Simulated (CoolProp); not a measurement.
Isopentane at 465.45 K and 0.231 MPa is throttled through a valve to 0.0724 MPa with no heat exchange. Each further row changes one setting.

The numbers come from the reference Helmholtz-energy equation of state, Lemmon 2006 in CoolProp. It is a short technical equation, of lower accuracy than the large ones.

```csv
case,temperature change (K),final density (kg/m³)
as stated,-1.2,1.36
outlet pressure 0.0217 MPa,-1.5,___
outlet pressure 0.0941 MPa,___,___
```

Problem. Complete the blanks.

Solution. 
- outlet pressure 0.0217 MPa, final density (kg/m³): 0.407
- outlet pressure 0.0941 MPa, temperature change (K): -1.0
- outlet pressure 0.0941 MPa, final density (kg/m³): 1.77
